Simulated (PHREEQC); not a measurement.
Predominance of Fe at 25 °C: total Fe 6e-05 mol/kgw, P 0.0091, S(6) 0.0035, in an inert sodium salt; pH is set by adding NaOH or an inert acid, and the ionic strength runs from 0.14 to 0.33 mol/kgw over the map. No CO2 enters from the air. The second axis is pe, inside the stability field of water, with full redox equilibrium; S(-2) is shut off. The run lets Hematite, Vivianite, Strengite, Jarosite-Na, Melanterite, Magnetite precipitate or redissolve, and no other solid.  Each point names the form that holds most of the Fe.

The numbers come from PHREEQC with the ion-association model, wateq4f.dat.

Q: Which form predominates at each of these points? (1) pH 8, pe 11 (Eh 0.65 V); (2) pH 13, pe 6.5 (Eh 0.38 V); (3) pH 4, pe -2.5 (Eh -0.15 V); (4) pH 4, pe -1 (Eh -0.06 V); (5) pH 1, pe 5 (Eh 0.30 V); (6) pH 13, pe -11.5 (Eh -0.68 V).

A: (1) Hematite (solid); (2) Hematite (solid); (3) FeH2PO4+; (4) FeH2PO4+; (5) Fe+2; (6) Magnetite (solid).

Phases and species missing from the database can't appear, and slow reactions may keep a real system off this map. H3PO4, which wateq4f.dat lacks, is added to it with the constant of phreeqc.dat. Solid Fe(OH)2 and iron metal are not in the database.
